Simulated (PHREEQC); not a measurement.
Predominance of Mn at 25 °C: total Mn 0.0001 mol/kgw, in an inert sodium salt; pH is set by adding NaOH or an inert acid, and the ionic strength runs from 0.011 to 0.54 mol/kgw over the map. No CO2 enters from the air. The second axis is log10 of total C(4) in mol/kgw; Mn is present as Mn(2), closed to oxygen. Solids allowed: Rhodochrosite, Pyrochroite. Others were left out.  Each point names the form that holds most of the Mn.

Model: ion-association model, wateq4f.dat, run in PHREEQC.

```
log total C(4) | pH from 1 to 13 in steps of 1
    -1 | A  A  A  A  A  C  C  C  C  C  C  C  B
  -1.5 | A  A  A  A  A  A  C  C  C  C  C  C  B
    -2 | A  A  A  A  A  A  C  C  C  C  C  B  B
  -2.5 | A  A  A  A  A  A  C  C  C  C  C  B  B
    -3 | A  A  A  A  A  A  C  C  C  C  C  B  B
  -3.5 | A  A  A  A  A  A  A  C  C  C  C  B  B
    -4 | A  A  A  A  A  A  A  A  C  C  B  B  B
  -4.5 | A  A  A  A  A  A  A  A  A  B  B  B  B
    -5 | A  A  A  A  A  A  A  A  A  B  B  B  B
  -5.5 | A  A  A  A  A  A  A  A  A  B  B  B  B
    -6 | A  A  A  A  A  A  A  A  A  B  B  B  B
  -6.5 | A  A  A  A  A  A  A  A  A  B  B  B  B
    -7 | A  A  A  A  A  A  A  A  A  B  B  B  B
```

Key: A = Mn+2, B = Pyrochroite (solid), C = Rhodochrosite (solid).

Phases and species missing from the database can't appear, and slow reactions may keep a real system off this map.
